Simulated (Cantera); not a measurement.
## Equilibrium for fluorocarbon and chlorocarbon gases: CCl₄ + H₂

Feed: 1 mol CCl₄, 0.046 mol H₂, equilibrated at 47.0 mbar.

Cantera equilibrium calculation (NASA polynomials, part measured and part estimated; ideal gas, pure solids and liquids). Candidate condensed phases: C, C₆H₆, C₇H₈, C₈H₁₈; 91 gas species. The tables' values for CCl are old estimates; treat these amounts as uncertain. Kinetics and transport are ignored.

| T (°C) | x Cl | x Cl₂ | x HCl | x H | x C₃ | n C(graphite) |
|---|---|---|---|---|---|---|
| 1727 | 0.905 | 0.0707 | 0.0246 | 1.14e-6 | 5.90e-10 | 1.000 |
| 1827 | 0.939 | 0.0368 | 0.0238 | 3.86e-6 | 6.14e-9 | 1.000 |
| 1927 | 0.957 | 0.0196 | 0.0234 | 1.20e-5 | 5.14e-8 | 1.000 |
| 2027 | 0.966 | 0.0109 | 0.0232 | 3.45e-5 | 3.56e-7 | 1.000 |
| 2127 | 0.971 | 0.00631 | 0.0230 | 9.12e-5 | 2.09e-6 | 1.000 |
| 2227 | 0.973 | 0.00380 | 0.0228 | 0.000223 | 1.06e-5 | 1.000 |
| 2327 | 0.974 | 0.00237 | 0.0225 | 0.000508 | 4.71e-5 | 0.999 |
| 2427 | 0.975 | 0.00153 | 0.0219 | 0.00107 | 0.000187 | 0.997 |
| 2527 | 0.975 | 0.00102 | 0.0208 | 0.00209 | 0.000672 | 0.990 |
x: gas mole fraction; n: condensed amount in mol.

From 1727 °C to 2527 °C the condensed part is C(graphite). The main C-bearing gas is C₂Cl₂ at 1727 °C and C₃ at 2527 °C.
